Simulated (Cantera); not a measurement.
## Formation from one mole of Cl2

Source: NASA polynomial tables (part measured, part estimated), evaluated in Cantera. Values are per mole of reaction as written; species without (g) are pure solids or liquids, kept so even where they would boil at 1 bar.

2 K + Cl2(g) ⇌ 2 KCl

```tsv
T (K)	ΔH° (kJ)	ΔS° (J/K)	ΔG° (kJ)	log10 K	condensed phases
300	-873.4	-187.3	-817.2	142.28	K(s), KCl(s)
448	-876.9	-198.0	-788.2	91.90	K(l), KCl(s)
473	-876.6	-197.5	-783.2	86.49	K(l), KCl(s)
498	-876.3	-196.9	-778.3	81.63	K(l), KCl(s)
523	-876.0	-196.3	-773.4	77.24	K(l), KCl(s)
548	-875.7	-195.7	-768.5	73.25	K(l), KCl(s)
573	-875.3	-195.0	-763.6	69.61	K(l), KCl(s)
```

Ti + Cl2(g) ⇌ TiCl2

| T (K) | ΔH° (kJ) | ΔS° (J/K) | ΔG° (kJ) | log10 K |
|---|---|---|---|---|
| 300 | -515.5 | -166.4 | -465.5 | 81.06 |
| 448 | -513.8 | -161.9 | -441.3 | 51.45 |
| 473 | -513.5 | -161.2 | -437.2 | 48.28 |
| 498 | -513.2 | -160.5 | -433.2 | 45.44 |
| 523 | -512.8 | -159.9 | -429.2 | 42.87 |
| 548 | -512.5 | -159.3 | -425.2 | 40.53 |
| 573 | -512.2 | -158.7 | -421.2 | 38.40 |

0.6667 Al + Cl2(g) ⇌ 0.6667 AlCl3

| T (K) | ΔH° (kJ) | ΔS° (J/K) | ΔG° (kJ) | log10 K | condensed phases |
|---|---|---|---|---|---|
| 300 | -470.4 | -169.0 | -419.7 | 73.07 | Al(s), AlCl3(s) |
| 448 | -468.4 | -163.8 | -395.1 | 46.06 | Al(s), AlCl3(s) |
| 473 | -444.4 | -112.1 | -391.4 | 43.22 | Al(s), AlCl3(l) |
| 498 | -443.6 | -110.5 | -388.6 | 40.76 | Al(s), AlCl3(l) |
| 523 | -442.9 | -109.1 | -385.8 | 38.53 | Al(s), AlCl3(l) |
| 548 | -442.1 | -107.7 | -383.1 | 36.52 | Al(s), AlCl3(l) |
| 573 | -441.4 | -106.4 | -380.4 | 34.68 | Al(s), AlCl3(l) |

Fe + Cl2(g) ⇌ FeCl2

```tsv
T (K)	ΔH° (kJ)	ΔS° (J/K)	ΔG° (kJ)	log10 K
300	-341.8	-132.3	-302.1	52.60
448	-339.3	-125.6	-283.1	33.00
473	-338.9	-124.7	-279.9	30.91
498	-338.5	-123.9	-276.8	29.04
523	-338.2	-123.2	-273.7	27.34
548	-337.8	-122.5	-270.7	25.80
573	-337.4	-121.8	-267.6	24.39
```
